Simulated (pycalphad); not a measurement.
Source of the numbers: pycalphad with the COST 507 light-alloy database (1999); pressure 1 atm. The database dates from 1999; later assessments differ in places, in temperatures and in the compounds included. Diffusion is slow at the low end, where real alloys seldom reach equilibrium.

Molar enthalpy of Si-91.71Zr (wt.%) in equilibrium (SER reference):

| T (°C) | H (kJ/mol) | phases |
|---|---|---|
| 2527 | 77.93 | liquid |
| 2327 | 70.18 | liquid |
| 2127 | 62.43 | liquid |
| 2027 | 58.55 | liquid |
| 1927 | 39.54 | liquid + SIZR2 |
| 1727 | 16.10 | liquid + SIZR2 |
| 1527 | -7.89 | SIZR3 + bcc |
| 1427 | -11.51 | SIZR3 + bcc |
| 1327 | -15.07 | SIZR3 + bcc |
| 1127 | -22.01 | SIZR3 + bcc |
| 927 | -28.68 | SIZR3 + bcc |
| 727 | -35.50 | SIZR3 + hcp |
| 527 | -41.65 | SIZR3 + hcp |
| 327 | -47.42 | SIZR3 + hcp |

Cooling from 2027 °C to 1527 °C, across the freezing range, releases 66.4 kJ/mol, or 864 J/g. The slope is 39 J/(mol K) in the liquid and 36 J/(mol K) just below the solidus, where it includes any heat of precipitation. Liquidus 2018 °C, solidus 1541 °C. Changes were sought between steps of 100 K, so a narrower field can be missed.

Database names, with the compositions (at.%) that they take in these runs: SIZR2: Zr 67 Si 33; SIZR3: Zr 75 Si 25.
